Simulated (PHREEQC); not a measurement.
PHREEQC input (ion-association model with the Davies equation for every ion, phreeqc.dat):

```
SOLUTION 1
  temp 20
  units mg/kgw
  pH 2.84
  pe 11.7
  Na 139
  K 66.4
  Ca 1250
  Mg 96.3
  Cl 77
  S(6) 3900 as SO4
  Al 31.9
  O(0) 0.523
  Cu(2) 56.6
  B 4.07
END
```

Output (species under 1e-10 mol/kgw left out):

```
Initial solution 1.

-----------------------------Solution composition------------------------------

	Elements           Molality       Moles

	Al                1.182e-03   1.182e-03
	B                 3.765e-04   3.765e-04
	Ca                3.119e-02   3.119e-02
	Cl                2.172e-03   2.172e-03
	Cu(2)             8.907e-04   8.907e-04
	K                 1.698e-03   1.698e-03
	Mg                3.961e-03   3.961e-03
	Na                6.046e-03   6.046e-03
	O(0)              3.269e-05   3.269e-05
	S(6)              4.060e-02   4.060e-02

----------------------------Description of solution----------------------------

                                       pH  =   2.840
                                       pe  =  11.700
    Specific Conductance (µS/cm,  20°C)  = 5042
                        Density (g/cm³)  =   1.00367
                               Volume (L)  =   1.00196
                        Activity of water  =   0.999
                 Ionic strength (mol/kgw)  =   1.021e-01
                       Mass of water (kg)  =   1.000e+00
                 Total alkalinity (eq/kg)  =  -3.444e-03
                       Temperature (°C)  =  20.00
                  Electrical balance (eq)  =   3.446e-03
 Percent error, 100*(Cat-|An|)/(Cat+|An|)  =   3.16
                               Iterations  =   7
                                  Total H  = 1.110170e+02
                                  Total O  = 5.566977e+01

---------------------------------Redox couples---------------------------------

	Redox couple             pe  Eh (volts)

	O(-2)/O(0)          17.9075      1.0416

----------------------------Distribution of species----------------------------

                                               Log       Log       Log    mole V
   Species          Molality    Activity  Molality  Activity     Gamma  cm³/mol

   H+              1.849e-03   1.445e-03    -2.733    -2.840    -0.107      0.00
   H2O             5.551e+01   9.987e-01     1.744    -0.001     0.000     18.05
Al            1.182e-03
   AlSO4+          7.637e-04   5.970e-04    -3.117    -3.224    -0.107     (0)
   Al(SO4)2-       2.138e-04   1.672e-04    -3.670    -3.777    -0.107     (0)
   Al+3            2.042e-04   2.224e-05    -3.690    -4.653    -0.963    -40.80
   AlOH+2          2.944e-07   1.099e-07    -6.531    -6.959    -0.428    -26.95
   AlHSO4+2        1.968e-07   7.345e-08    -6.706    -7.134    -0.428     (0)
   Al(OH)2+        4.856e-10   3.796e-10    -9.314    -9.421    -0.107     (0)
B             3.765e-04
   H3BO3           3.765e-04   3.855e-04    -3.424    -3.414     0.010     38.83
   H2BO3-          1.789e-10   1.399e-10    -9.747    -9.854    -0.107     (0)
Ca            3.119e-02
   Ca+2            1.983e-02   7.404e-03    -1.703    -2.131    -0.428    -17.52
   CaSO4           1.122e-02   1.149e-02    -1.950    -1.940     0.010      7.30
   CaHSO4+         1.304e-04   1.019e-04    -3.885    -3.992    -0.107     (0)
Cl            2.172e-03
   Cl-             2.171e-03   1.697e-03    -2.663    -2.770    -0.107     18.16
   CuCl+           9.161e-07   7.161e-07    -6.038    -6.145    -0.107      2.32
   CuCl2           6.033e-10   6.176e-10    -9.219    -9.209     0.010     24.79
Cu(2)         8.907e-04
   Cu+2            5.387e-04   2.011e-04    -3.269    -3.697    -0.428    -25.94
   CuSO4           3.510e-04   3.594e-04    -3.455    -3.444     0.010     12.42
   CuCl+           9.161e-07   7.161e-07    -6.038    -6.145    -0.107      2.32
   CuOH+           1.778e-09   1.390e-09    -8.750    -8.857    -0.107     (0)
   CuCl2           6.033e-10   6.176e-10    -9.219    -9.209     0.010     24.79
K             1.698e-03
   K+              1.605e-03   1.254e-03    -2.795    -2.902    -0.107      9.07
   KSO4-           9.353e-05   7.311e-05    -4.029    -4.136    -0.107     34.22
Mg            3.961e-03
   Mg+2            2.358e-03   8.803e-04    -2.627    -3.055    -0.428    -20.97
   MgSO4           1.603e-03   1.641e-03    -2.795    -2.785     0.010      5.63
Na            6.046e-03
   Na+             5.791e-03   4.527e-03    -2.237    -2.344    -0.107     -1.36
   NaSO4-          2.548e-04   1.992e-04    -3.594    -3.701    -0.107     16.43
O(0)          3.269e-05
   O2              1.634e-05   1.673e-05    -4.787    -4.776     0.010     29.98
S(6)          4.060e-02
   SO4-2           2.429e-02   9.066e-03    -1.615    -2.043    -0.428     14.84
   CaSO4           1.122e-02   1.149e-02    -1.950    -1.940     0.010      7.30
   MgSO4           1.603e-03   1.641e-03    -2.795    -2.785     0.010      5.63
   HSO4-           1.465e-03   1.145e-03    -2.834    -2.941    -0.107     40.16
   AlSO4+          7.637e-04   5.970e-04    -3.117    -3.224    -0.107     (0)
   CuSO4           3.510e-04   3.594e-04    -3.455    -3.444     0.010     12.42
   NaSO4-          2.548e-04   1.992e-04    -3.594    -3.701    -0.107     16.43
   Al(SO4)2-       2.138e-04   1.672e-04    -3.670    -3.777    -0.107     (0)
   CaHSO4+         1.304e-04   1.019e-04    -3.885    -3.992    -0.107     (0)
   KSO4-           9.353e-05   7.311e-05    -4.029    -4.136    -0.107     34.22
   AlHSO4+2        1.968e-07   7.345e-08    -6.706    -7.134    -0.428     (0)

------------------------------Saturation indices-------------------------------

  Phase               SI** log IAP   log K(293 K,   1 atm)

  Al(OH)3(a)       -7.27      3.87   11.13  Al(OH)3
  Alunite          -3.14     -3.91   -0.77  KAl3(SO4)2(OH)6
  Gibbsite         -4.53      3.87    8.40  Al(OH)3
  Gypsum            0.41     -4.17   -4.58  CaSO4:2H2O
  H2(g)           -29.12    -32.21   -3.09  H2
  H2O(g)           -1.63     -0.00    1.63  H2O
  Halite           -6.68     -5.11    1.57  NaCl
  O2(g)            -1.92     -4.78   -2.85  O2
  Sylvite          -6.55     -5.67    0.87  KCl

**For a gas, SI = log10(fugacity). Fugacity = pressure * phi / 1 atm.
  For ideal gases, phi = 1.
```

No solid was allowed to form. Saturation is exceeded, for instance for Gypsum; the values hold only as long as no solid forms. Rows of some solids may be left out of the saturation table.
